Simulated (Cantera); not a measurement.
**Dilute partial oxidation**

A perfectly stirred reactor is fed with 1.72 % C2H4, 2.16 % O2, 96.1 % N2, at 3750 Torr; it is held at 1400 K, and followed from long to short residence time.

Computed with Cantera and GRI-Mech 3.0 (53 species, 325 reactions). GRI-Mech 3.0 was tuned for natural gas; its chemistry of ethylene as a main component is partial and can be far from experiment. The temperature is held fixed by assumption; the heat of reaction is taken as removed at once.

```csv
τ (s),x C2H4,x O2,x C2H2,x NO,x C2H6,x HCN,x NO2
11,0.000251,8.57e-5,0.00380,9.22e-10,2.87e-6,7.83e-8,<1e-12
3.6,0.000304,0.000160,0.00392,1.55e-9,5.04e-6,1.03e-7,1.08e-12
1.2,0.000388,0.000278,0.00395,2.40e-9,8.31e-6,1.33e-7,2.59e-12
0.40,0.000522,0.000461,0.00390,3.77e-9,1.30e-5,1.74e-7,5.74e-12
0.13,0.000736,0.000747,0.00375,6.32e-9,1.98e-5,2.33e-7,1.27e-11
0.045,0.00105,0.00116,0.00351,1.08e-8,2.90e-5,3.06e-7,2.67e-11
0.015,0.00154,0.00181,0.00315,1.89e-8,4.33e-5,3.84e-7,5.68e-11
0.0050,0.00229,0.00282,0.00270,3.09e-8,6.49e-5,4.26e-7,1.15e-10
0.0017,0.00333,0.00432,0.00223,4.43e-8,9.36e-5,4.06e-7,2.13e-10
0.00055,0.00481,0.00656,0.00179,5.50e-8,0.000124,3.36e-7,3.59e-10
0.00018,0.00673,0.00942,0.00143,5.78e-8,0.000140,2.52e-7,5.04e-10
```
x: mole fraction; the columns are a selection and need not sum to one.
